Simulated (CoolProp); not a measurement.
A single-stage vapour-compression cycle with CHF3 (R23): evaporating at 205.15 K (dew point), condensing at 248.15 K (bubble point), superheat 5 K, subcooling 8 K, compressor efficiency 0.75, no pressure losses. Each further row changes one setting.

Values from CoolProp's reference Helmholtz-energy equation of state, Penoncello 2003.

```json
[
 {"case": "as stated", "cooling COP": "___", "pressure ratio": "5.56", "discharge temperature (K)": "309.3", "refrigerating effect (kJ/kg)": "185", "volumetric capacity (kJ/m³)": "1690"},
 {"case": "evaporating temperature 210.15 K", "cooling COP": "3.53", "pressure ratio": "4.38", "discharge temperature (K)": "300.5", "refrigerating effect (kJ/kg)": "186", "volumetric capacity (kJ/m³)": "___"},
 {"case": "condensing temperature 243.15 K", "cooling COP": "3.46", "pressure ratio": "4.71", "discharge temperature (K)": "298.9", "refrigerating effect (kJ/kg)": "191", "volumetric capacity (kJ/m³)": "1750"},
 {"case": "subcooling 13 K", "cooling COP": "___", "pressure ratio": "5.56", "discharge temperature (K)": "309.3", "refrigerating effect (kJ/kg)": "191", "volumetric capacity (kJ/m³)": "1750"},
 {"case": "superheat 15 K", "cooling COP": "___", "pressure ratio": "5.56", "discharge temperature (K)": "___", "refrigerating effect (kJ/kg)": "192", "volumetric capacity (kJ/m³)": "1650"},
 {"case": "compressor efficiency 0.65", "cooling COP": "2.57", "pressure ratio": "5.56", "discharge temperature (K)": "320.7", "refrigerating effect (kJ/kg)": "185", "volumetric capacity (kJ/m³)": "1690"}
]
```

Problem. Complete the blanks.

Solution. 
- as stated, cooling COP: 2.97
- evaporating temperature 210.15 K, volumetric capacity (kJ/m³): 2140
- subcooling 13 K, cooling COP: 3.08
- superheat 15 K, cooling COP: 2.92
- superheat 15 K, discharge temperature (K): 322.2
